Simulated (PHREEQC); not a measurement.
PHREEQC input (ion-association model, phreeqc.dat):

```
SOLUTION 1
  temp 25
  units mmol/kgw
  pH 7 charge
END
USE solution 1
INCREMENTAL_REACTIONS true
KINETICS 1
  Pyrite
    -m0 0.47
    -parms -0.5 0.67 0.5 -0.11
  -steps 1000 580 930 1470 2330 3690 5800 9300 14700 23300 36900 58000 93000 147000 233000 369000
  -cvode true
EQUILIBRIUM_PHASES 1
  O2(g) -0.68 10
SELECTED_OUTPUT 1
  -reset false
  -pH true
  -pe true
  -ionic_strength true
  -water true
  -kinetic_reactants Pyrite
  -totals Fe S Fe(2) Fe(3) S(-2) S(6)
  -molalities H+ Fe+2 SO4-2 OH- O2 HSO4- S-2 HS- H2S FeOH+
    Fe(OH)3- FeSO4 FeHSO4+ Fe(HS)2 Fe(HS)3- Fe+3 FeOH+2 Fe(OH)2+ Fe(OH)3 Fe(OH)4-
    Fe(OH)2 Fe2(OH)2+4 Fe3(OH)4+5 FeSO4+ FeHSO4+2 Fe(SO4)2-
  -saturation_indices Pyrite Hematite
PRINT
  -reset false
END
```

Selected output (columns that matter, 14 of 16 rows; time (s) added in front):

```
time (s)	pH	mu	Fe	S	m_H+	m_SO4-2	m_OH-	m_FeOH+2	m_Fe(OH)2+	si_Pyrite	si_Hematite	k_Pyrite	dk_Pyrite
1000	6.5068	5.4105e-07	8.4731e-08	1.6946e-07	3.1157e-07	1.6946e-07	3.2542e-08	5.6415e-11	5.9854e-08	-245.22	13.915	0.47	-8.4731e-08
1580	6.3534	8.0605e-07	1.305e-07	2.61e-07	4.4366e-07	2.6099e-07	2.2862e-08	1.3559e-10	1.0098e-07	-244.16	14.062	0.47	-4.5771e-08
2510	6.1866	1.2222e-06	2.0105e-07	4.0211e-07	6.516e-07	4.0208e-07	1.5574e-08	3.3056e-10	1.6755e-07	-243.07	14.168	0.47	-7.0552e-08
3980	6.014	1.8592e-06	3.0801e-07	6.1601e-07	9.6972e-07	6.1595e-07	1.0471e-08	7.9663e-10	2.7115e-07	-241.97	14.241	0.47	-1.0695e-07
10000	5.6606	4.3098e-06	7.1688e-07	1.4338e-06	2.1901e-06	1.4335e-06	4.644e-09	4.4718e-09	6.7282e-07	-239.78	14.323	0.47	-2.464e-07
15800	5.4834	6.5379e-06	1.0876e-06	2.1753e-06	3.2954e-06	2.1746e-06	3.0898e-09	1.0379e-08	1.0367e-06	-238.71	14.344	0.47	-3.7075e-07
25100	5.3038	9.9617e-06	1.6564e-06	3.3129e-06	4.9867e-06	3.3113e-06	2.0447e-09	2.414e-08	1.5912e-06	-237.62	14.356	0.47	-5.6881e-07
39800	5.125	1.5149e-05	2.5165e-06	5.033e-06	7.5329e-06	5.0294e-06	1.3559e-09	5.5545e-08	2.4195e-06	-236.54	14.361	0.47	-8.6006e-07
63100	4.9467	2.3037e-05	3.8209e-06	7.6418e-06	1.1369e-05	7.6335e-06	9.0024e-10	1.2682e-07	3.6524e-06	-235.47	14.362	0.47	-1.3044e-06
100000	4.7693	3.5037e-05	5.7975e-06	1.1595e-05	1.7127e-05	1.1576e-05	5.9915e-10	2.8679e-07	5.4687e-06	-234.4	14.356	0.46999	-1.9766e-06
251000	4.419	8.1222e-05	1.3331e-05	2.6661e-05	3.8504e-05	2.6563e-05	2.6839e-10	1.4096e-06	1.187e-05	-232.31	14.326	0.46999	-4.561e-06
398000	4.2466	0.00012408	2.0235e-05	4.0469e-05	5.7405e-05	4.0245e-05	1.8088e-10	3.0444e-06	1.7112e-05	-231.28	14.297	0.46998	-6.904e-06
631000	4.0773	0.00018982	3.0706e-05	6.1413e-05	8.5006e-05	6.0891e-05	1.2287e-10	6.3962e-06	2.4132e-05	-230.28	14.254	0.46997	-1.0472e-05
1e+06	3.912	0.00029064	4.659e-05	9.318e-05	0.00012481	9.193e-05	8.4292e-11	1.2972e-05	3.3086e-05	-229.3	14.194	0.46995	-1.5884e-05
```

Along this series the solution becomes supersaturated in solids that the run did not let form, among them Hematite. Species that the database lacks are ignored.
